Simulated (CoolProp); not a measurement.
Vapour-liquid equilibrium of R125 (1) + CF3OCH3 (HFE-143m) (2) at 0.546 MPa; x and y are mole fractions of (1).

Values from CoolProp's multi-fluid Helmholtz-energy mixture model, Lemmon 2005 and Akasaka 2012; pair parameters Bell 2016.

```
x      bubble temperature (K)  y at the bubble point  dew temperature at overall composition x (K)  liquid density (mol/L)
-----  ----------------------  ---------------------  --------------------------------------------  ----------------------
0.05                      [?]                  0.095                                         295.4                   11.00
0.125                   291.7                  0.225                                         293.9                   11.05
0.2                     288.9                  0.341                                         292.2                   11.09
0.275                   286.3                  0.445                                         290.5                   11.13
0.35                    283.8                  0.537                                         288.7                   11.16
0.425                   281.4                  0.618                                         286.8                   11.19
0.5                     279.1                    [?]                                         284.8                   11.21
0.575                   277.0                  0.753                                         282.7                   11.22
0.65                      [?]                  0.809                                         280.4                   11.24
0.725                   273.0                  0.859                                         278.0                   11.24
0.8                     271.2                  0.903                                         275.3                   11.25
0.875                   269.5                  0.943                                         272.4                   11.25
0.95                    267.9                  0.978                                         269.2                   11.24
```

**Question.** Some entries are withheld; supply them.

**Answer.** 
- 0.05, bubble temperature (K): 294.5
- 0.5, y at the bubble point: 0.690
- 0.65, bubble temperature (K): 275.0

No azeotrope shows between x = 0.05 and 0.95.

The pair parameters rest on a limited set of measurements; away from them the model extrapolates.
